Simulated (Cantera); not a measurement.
Charge: 1 mol TiN, 5.9 mol H2, 0.0069 mol C, at 1 atm.

Method: chemical equilibrium by Gibbs-energy minimisation in Cantera with the NASA 1993 tables (ideal gas, pure condensed phases). Candidate condensed phases: C, C6H6, C7H8, C8H18, Ti, TiC, TiN; 93 gas species. Mutual solubility and eutectic melting of coexisting phases are not modelled. TiN, TiC: taken at fixed stoichiometry. Condensed phases not in the tables: solid solutions among these carbides, nitrides and lower oxides. Kinetics and transport are ignored.

Task: At 1400 K, list the 3 most abundant gas species with their mole fractions, and the condensed phases.

Result: H2 0.999, CH4 0.00101, N2 7.78e-5. Condensed: TiC(s) + TiN(s).
